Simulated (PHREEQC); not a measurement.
PHREEQC input (ion-association model, wateq4f.dat):

```
SOLUTION 1
  temp 64
  units mol/kgw
  pH 7 charge
  F 0.1035
  Na 0.0075
  Si 0.006
  N(-3) 0.012
  C(4) 1 CO2(g) -2
END
```

Output (species under 1e-08 mol/kgw left out):

```
Initial solution 1.

-----------------------------Solution composition------------------------------

	Elements           Molality       Moles

	C(4)              1.539e-04   1.539e-04  Equilibrium with CO2(g)
	F                 1.035e-01   1.035e-01
	N(-3)             1.200e-02   1.200e-02
	Na                7.500e-03   7.500e-03
	Si                6.000e-03   6.000e-03

----------------------------Description of solution----------------------------

                                       pH  =   2.624      Charge balance
                                       pe  =   4.000
                        Activity of water  =   0.998
                 Ionic strength (mol/kgw)  =   2.821e-02
                       Mass of water (kg)  =   1.000e+00
                 Total alkalinity (eq/kg)  =  -8.400e-02
                       Total CO2 (mol/kg)  =   1.539e-04
                       Temperature (°C)  =  64.00
                  Electrical balance (eq)  =  -1.310e-15
 Percent error, 100*(Cat-|An|)/(Cat+|An|)  =  -0.00
                               Iterations  =  17
                                  Total H  = 1.111204e+02
                                  Total O  = 5.550652e+01

----------------------------Distribution of species----------------------------

                                               Log       Log       Log    mole V
   Species          Molality    Activity  Molality  Activity     Gamma  cm³/mol

   H+              2.737e-03   2.376e-03    -2.563    -2.624    -0.061      0.00
   H2O             5.551e+01   9.984e-01     1.744    -0.001     0.000     18.36
C(4)          1.539e-04
   CO2             1.538e-04   1.549e-04    -3.813    -3.810     0.003     (0)
   HCO3-           3.874e-08   3.290e-08    -7.412    -7.483    -0.071     (0)
F             1.035e-01
   HF              5.218e-02   5.252e-02    -1.283    -1.280     0.003     (0)
   F-              8.297e-03   6.944e-03    -2.081    -2.158    -0.077     (0)
   SiF6-2          6.000e-03   3.086e-03    -2.222    -2.511    -0.289     (0)
   HF2-            1.915e-03   1.603e-03    -2.718    -2.795    -0.077     (0)
   H2F2            1.586e-03   1.596e-03    -2.800    -2.797     0.003     (0)
   NaF             2.506e-05   2.523e-05    -4.601    -4.598     0.003     (0)
N(-3)         1.200e-02
   NH4+            1.200e-02   1.011e-02    -1.921    -1.995    -0.075     (0)
   NH3             2.735e-08   2.735e-08    -7.563    -7.563     0.000     (0)
Na            7.500e-03
   Na+             7.475e-03   6.313e-03    -2.126    -2.200    -0.073     (0)
   NaF             2.506e-05   2.523e-05    -4.601    -4.598     0.003     (0)
Si            6.000e-03
   SiF6-2          6.000e-03   3.086e-03    -2.222    -2.511    -0.289     (0)
   H4SiO4          1.346e-08   1.355e-08    -7.871    -7.868     0.003     (0)

------------------------------Saturation indices-------------------------------

  Phase               SI** log IAP   log K(337 K,   1 atm)

  Chalcedony       -4.72     -7.87   -3.15  SiO2
  CO2(g)           -2.00     -3.81   -1.81  CO2
  Cristobalite     -4.75     -7.87   -3.12  SiO2
  H2(g)           -13.25    -16.55   -3.30  H2
  H2O(g)           -0.62     -0.00    0.62  H2O
  Nahcolite        -9.45     -9.68   -0.23  NaHCO3
  Natron          -19.42    -19.40    0.02  Na2CO3:10H2O
  NH3(g)           -8.64     -7.56    1.08  NH3
  O2(g)           -45.08    -48.16   -3.08  O2
  Quartz           -4.39     -7.87   -3.47  SiO2
  Silicagel        -5.23     -7.87   -2.64  SiO2
  SiO2(a)          -5.44     -7.87   -2.43  SiO2
  Thermonatrite   -19.28    -19.39   -0.11  Na2CO3:H2O
  Trona           -26.76    -29.08   -2.32  NaHCO3:Na2CO3:2H2O

**For a gas, SI = log10(fugacity). Fugacity = pressure * phi / 1 atm.
  For ideal gases, phi = 1.
```

Precipitation was switched off in this run. Species that the database lacks are ignored. Constants without temperature data keep their 25 °C values here. SiF6-2 is the database's only silicon fluoride. Rows of some solids may be left out of the saturation table. The pe isn't typed and stays at its default of 4, so the indices of metals, sulfur and redox gases mean little. Solids whose constants lack an enthalpy keep their 25 °C log K in the table.
